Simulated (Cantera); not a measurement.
What does this Cantera script print?

```python
import numpy as np
import cantera as ct

gas = ct.Solution("gri30.yaml")
gas.TPX = 1273, 110000, {'C2H4': 0.0042, 'O2': 0.014, 'N2': 1}
reactor = ct.IdealGasConstPressureReactor(gas, energy="off", clone=False)
net = ct.ReactorNet([reactor])
net.rtol, net.atol = 1e-08, 1e-18
show = ['C2H4', 'O2', 'H', 'CH4', 'H2O2']
times = np.geomspace(0.0004, 200, 13)

steps = ct.SolutionArray(gas, extra=["t"])
rows = []
print(f"{'t/s':>10s}{'T/K':>9s}{'P/Pa':>11s}" + "".join(f"{s:>11s}" for s in show))
for t in times:
    while net.time < t:
        t_next = net.step()
        steps.append(gas.state, t=t_next)
    rows.append([np.interp(t, steps.t, y) for y in (steps.T, steps.P, *steps(*show).X.T)])
    print(f"{t:10.3e}{rows[-1][0]:9.1f}{rows[-1][1]:11.4g}" + "".join(f"{x:11.3e}" for x in rows[-1][2:]))
rate = np.gradient(steps.T, steps.t)
print("integrator steps:", len(steps.t))
if steps.T.max() > steps.T[0] + 200:
    print(f"time of steepest temperature rise: {steps.t[rate.argmax()]:.4e} s")
gas.TPX = 1273, 110000, {'C2H4': 0.0042, 'O2': 0.014, 'N2': 1}
gas.equilibrate("TP")
print(f"equilibrium (TP): T = {gas.T:.1f} K  " + "  ".join(f"{s} {gas[s].X[0]:.3e}" for s in show))
```

It prints:

```
       t/s      T/K       P/Pa       C2H4         O2          H        CH4       H2O2
 4.000e-04   1273.0    1.1e+05  4.117e-03  1.374e-02  1.946e-06  4.117e-08  2.363e-09
 1.194e-03   1273.0    1.1e+05  5.917e-05  6.347e-03  3.505e-04  1.688e-04  1.140e-07
 3.564e-03   1273.0    1.1e+05  2.730e-22  2.759e-03  4.003e-04  1.610e-14  1.318e-07
 1.064e-02   1273.0    1.1e+05  8.139e-19  1.709e-03  6.902e-05  7.858e-17  6.682e-08
 3.175e-02   1273.0    1.1e+05  6.546e-26  1.432e-03  6.181e-06  1.340e-20  1.858e-08
 9.476e-02   1273.0    1.1e+05  4.715e-36  1.381e-03  3.886e-07  9.503e-24  3.518e-09
 2.828e-01   1273.0    1.1e+05 -1.431e-39  1.374e-03  2.300e-08  2.843e-25  6.040e-10
 8.442e-01   1273.0    1.1e+05  8.027e-42  1.374e-03  1.888e-09  7.219e-26  1.236e-10
 2.520e+00   1273.0    1.1e+05  1.066e-40  1.374e-03  2.880e-10 -2.257e-24  3.623e-11
 7.521e+00   1273.0    1.1e+05  6.169e-40  1.374e-03  8.862e-11 -2.250e-25  1.630e-11
 2.245e+01   1273.0    1.1e+05 -1.243e-38  1.374e-03  7.303e-11  1.723e-24  1.425e-11
 6.701e+01   1273.0    1.1e+05 -3.732e-44  1.374e-03  7.297e-11  1.741e-28  1.424e-11
 2.000e+02   1273.0    1.1e+05  2.730e-45  1.374e-03  7.297e-11  7.670e-29  1.424e-11
integrator steps: 2519
equilibrium (TP): T = 1273.0 K  C2H4 2.501e-53  O2 1.360e-03  H 7.316e-11  CH4 4.504e-34  H2O2 1.417e-11
```

Model: GRI-Mech 3.0 (53 species, 325 reactions), integrated in Cantera. GRI-Mech 3.0 was tuned for natural gas; its chemistry of ethylene as a main component is partial and can be far from experiment.
